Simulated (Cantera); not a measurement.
A perfectly stirred reactor is fed with C₂H₆ : O₂ : N₂ = 0.0022 : 0.0037 : 1 (molar parts), at 10.0 bar; it is held at 1000 K, and followed from long to short residence time.

Detailed kinetics in Cantera: GRI-Mech 3.0 (53 species, 325 reactions).

x: mole fraction; the columns are a selection and need not sum to one.

| τ (s) | x C₂H₆ | x O₂ | x H₂ | x CO₂ | x H₂O₂ |
|---|---|---|---|---|---|
| 9.1 | 8.84e-5 | … | 0.00172 | 0.00105 | 3.36e-8 |
| 3.9 | 0.000123 | … | 0.00157 | 0.000926 | 1.01e-7 |
| 1.7 | 0.000166 | … | 0.00139 | 0.000794 | 2.95e-7 |
| 0.72 | 0.000221 | … | 0.00117 | 0.000649 | 8.63e-7 |
| 0.31 | 0.000290 | … | 0.000948 | 0.000497 | 2.37e-6 |
| 0.13 | 0.000393 | … | 0.000713 | 0.000328 | 6.36e-6 |
| 0.057 | 0.000576 | … | 0.000477 | 0.000157 | 1.50e-5 |
| 0.024 | 0.00219 | 0.00368 | 1.04e-7 | <1e-12 | 3.69e-9 |
| 0.010 | 0.00219 | 0.00368 | 2.11e-8 | <1e-12 | 5.40e-10 |
| 0.0045 | 0.00219 | 0.00368 | 5.95e-9 | <1e-12 | 8.11e-11 |

Question: What belongs in the gaps?

Answer: 
- 9.1, x O₂: 0.000112
- 3.9, x O₂: 0.000177
- 1.7, x O₂: 0.000277
- 0.72, x O₂: 0.000439
- 0.31, x O₂: 0.000687
- 0.13, x O₂: 0.00109
- 0.057, x O₂: 0.00174
